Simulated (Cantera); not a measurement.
What does this Cantera script print?

```python
import numpy as np
import cantera as ct

gas_names = """
    H HO2 H2 H2O H2O2 O OH O2 O3 Si SiH SiH2 SiH3 SiH4 SiO SiO2 Si2 Si3
""".split()
cond_names = """
    H2O(s) H2O(L) Si(cr) Si(L) SiO2(Lqz) SiO2(hqz) SiO2(L)
""".split()


def load(file, names, dense=False):
    # The tables refer to 1 bar. Condensed volumes are neglected.
    table = {s.name: s for s in ct.Species.list_from_file(file)}
    out = []
    for n in names:
        d = dict(table[n].input_data)
        d["thermo"] = dict(d["thermo"], **{"reference-pressure": 1e5})
        if dense:
            d["equation-of-state"] = {"model": "constant-volume", "density": "1e6 g/cm^3"}
        out.append(ct.Species.from_dict(d))
    return out


gas = ct.Solution(thermo="ideal-gas", species=load("nasa_gas.yaml", gas_names))
cond = {s.name: ct.Solution(thermo="fixed-stoichiometry", species=[s], name=s.name)
        for s in load("nasa_condensed.yaml", cond_names, dense=True)}
atoms = {
    'Si2H6': {'Si': 2, 'H': 6},
    'O2': {'O': 2},
    'H2': {'H': 2},
}
top_T = {}  # K; cautious upper limits of use, not melting points


def equilibrate(T, P, feed):
    n = {}
    for name, mol in feed.items():
        for a, k in atoms[name].items():
            n[a] = n.get(a, 0.0) + k * mol
    gas.TPX = T, P, n
    mass = sum(n.values()) * gas.mean_molecular_weight
    gas.equilibrate("TP")
    valid = [c for c in cond.values() if c.min_temp <= T <= top_T.get(c.name, c.max_temp)]
    mix = ct.Mixture([(gas, mass / gas.mean_molecular_weight)] + [(c, 0.0) for c in valid])
    mix.T, mix.P = T, P
    mix.equilibrate("TP", solver="vcs", rtol=1e-11, max_steps=5000)
    return mix


results = []
feed = {'Si2H6': 1, 'O2': 0.5, 'H2': 2.7}  # mol
for P in [5, 17, 59, 210, 710, 2400, 8400, 29000, 100000]:
    for T in [975, 1025, 1075, 1125, 1175, 1225, 1275, 1325, 1375, 1425]:
        mix = equilibrate(T, P, feed)
        results.append((T, P, feed, dict(zip(mix.species_names, mix.species_moles))))

for T, P, feed, n in results:
    print(f"{T:7g} {P:10.4g}  " + (" + ".join(c for c in cond_names if n.get(c, 0) > 1e-12) or "gas only"))
```

It prints:

```
    975          5  Si(cr) + SiO2(hqz)
   1025          5  Si(cr) + SiO2(hqz)
   1075          5  Si(cr) + SiO2(hqz)
   1125          5  Si(cr) + SiO2(hqz)
   1175          5  Si(cr) + SiO2(hqz)
   1225          5  Si(cr) + SiO2(hqz)
   1275          5  Si(cr) + SiO2(hqz)
   1325          5  Si(cr)
   1375          5  Si(cr)
   1425          5  Si(cr)
    975         17  Si(cr) + SiO2(hqz)
   1025         17  Si(cr) + SiO2(hqz)
   1075         17  Si(cr) + SiO2(hqz)
   1125         17  Si(cr) + SiO2(hqz)
   1175         17  Si(cr) + SiO2(hqz)
   1225         17  Si(cr) + SiO2(hqz)
   1275         17  Si(cr) + SiO2(hqz)
   1325         17  Si(cr) + SiO2(hqz)
   1375         17  Si(cr)
   1425         17  Si(cr)
    975         59  Si(cr) + SiO2(hqz)
   1025         59  Si(cr) + SiO2(hqz)
   1075         59  Si(cr) + SiO2(hqz)
   1125         59  Si(cr) + SiO2(hqz)
   1175         59  Si(cr) + SiO2(hqz)
   1225         59  Si(cr) + SiO2(hqz)
   1275         59  Si(cr) + SiO2(hqz)
   1325         59  Si(cr) + SiO2(hqz)
   1375         59  Si(cr) + SiO2(hqz)
   1425         59  Si(cr)
    975        210  Si(cr) + SiO2(hqz)
   1025        210  Si(cr) + SiO2(hqz)
   1075        210  Si(cr) + SiO2(hqz)
   1125        210  Si(cr) + SiO2(hqz)
   1175        210  Si(cr) + SiO2(hqz)
   1225        210  Si(cr) + SiO2(hqz)
   1275        210  Si(cr) + SiO2(hqz)
   1325        210  Si(cr) + SiO2(hqz)
   1375        210  Si(cr) + SiO2(hqz)
   1425        210  Si(cr) + SiO2(hqz)
    975        710  Si(cr) + SiO2(hqz)
   1025        710  Si(cr) + SiO2(hqz)
   1075        710  Si(cr) + SiO2(hqz)
   1125        710  Si(cr) + SiO2(hqz)
   1175        710  Si(cr) + SiO2(hqz)
   1225        710  Si(cr) + SiO2(hqz)
   1275        710  Si(cr) + SiO2(hqz)
   1325        710  Si(cr) + SiO2(hqz)
   1375        710  Si(cr) + SiO2(hqz)
   1425        710  Si(cr) + SiO2(hqz)
    975       2400  Si(cr) + SiO2(hqz)
   1025       2400  Si(cr) + SiO2(hqz)
   1075       2400  Si(cr) + SiO2(hqz)
   1125       2400  Si(cr) + SiO2(hqz)
   1175       2400  Si(cr) + SiO2(hqz)
   1225       2400  Si(cr) + SiO2(hqz)
   1275       2400  Si(cr) + SiO2(hqz)
   1325       2400  Si(cr) + SiO2(hqz)
   1375       2400  Si(cr) + SiO2(hqz)
   1425       2400  Si(cr) + SiO2(hqz)
    975       8400  Si(cr) + SiO2(hqz)
   1025       8400  Si(cr) + SiO2(hqz)
   1075       8400  Si(cr) + SiO2(hqz)
   1125       8400  Si(cr) + SiO2(hqz)
   1175       8400  Si(cr) + SiO2(hqz)
   1225       8400  Si(cr) + SiO2(hqz)
   1275       8400  Si(cr) + SiO2(hqz)
   1325       8400  Si(cr) + SiO2(hqz)
   1375       8400  Si(cr) + SiO2(hqz)
   1425       8400  Si(cr) + SiO2(hqz)
    975    2.9e+04  Si(cr) + SiO2(hqz)
   1025    2.9e+04  Si(cr) + SiO2(hqz)
   1075    2.9e+04  Si(cr) + SiO2(hqz)
   1125    2.9e+04  Si(cr) + SiO2(hqz)
   1175    2.9e+04  Si(cr) + SiO2(hqz)
   1225    2.9e+04  Si(cr) + SiO2(hqz)
   1275    2.9e+04  Si(cr) + SiO2(hqz)
   1325    2.9e+04  Si(cr) + SiO2(hqz)
   1375    2.9e+04  Si(cr) + SiO2(hqz)
   1425    2.9e+04  Si(cr) + SiO2(hqz)
    975      1e+05  Si(cr) + SiO2(hqz)
   1025      1e+05  Si(cr) + SiO2(hqz)
   1075      1e+05  Si(cr) + SiO2(hqz)
   1125      1e+05  Si(cr) + SiO2(hqz)
   1175      1e+05  Si(cr) + SiO2(hqz)
   1225      1e+05  Si(cr) + SiO2(hqz)
   1275      1e+05  Si(cr) + SiO2(hqz)
   1325      1e+05  Si(cr) + SiO2(hqz)
   1375      1e+05  Si(cr) + SiO2(hqz)
   1425      1e+05  Si(cr) + SiO2(hqz)
```

These are equilibrium values from Cantera (NASA tables, ideal gas, pure condensed phases), not measurements of a reactor. The feed counts by its element totals alone. Mutual solubility and eutectic melting of coexisting phases are not modelled. The tables hold silica as quartz up to 1696 K and as liquid above; real silica turns to tridymite and cristobalite and melts near 1996 K.
